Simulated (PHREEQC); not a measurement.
0.1 mol of Barite (BaSO4) is brought to equilibrium with 1 kg of water holding 13 mmol/kgw Na2SO4, with rising amounts of TMAH, at 58 °C. Oxygen alone is held at its pressure in air (log pO2 = -0.68). CO2 from the air is kept out. Only these solids could form: Barite.

Base run: PHREEQC, ion-association model, phreeqc.dat. Each further column changes one thing. The table gives pH.

```tsv
TMAH added (mol)	base	temperature from 58 to 40 °C	temperature from 58 to 75 °C
0	6.70	6.89	6.57
0.0167	11.19	11.66	10.81
0.025	11.36	11.83	10.98
0.0333	11.48	11.95	11.10
0.05	11.64	12.12	11.26
0.0667	11.76	12.24	11.38
0.075	11.81	12.28	11.43
0.0833	11.85	12.33	11.47
0.1	11.92	12.40	11.54
```

(CH3)4N+ isn't in the database: it is added as a free cation with an ion size of 4 Å. At this temperature some constants are extrapolated from 25 °C, and those without enthalpy data are left unchanged.
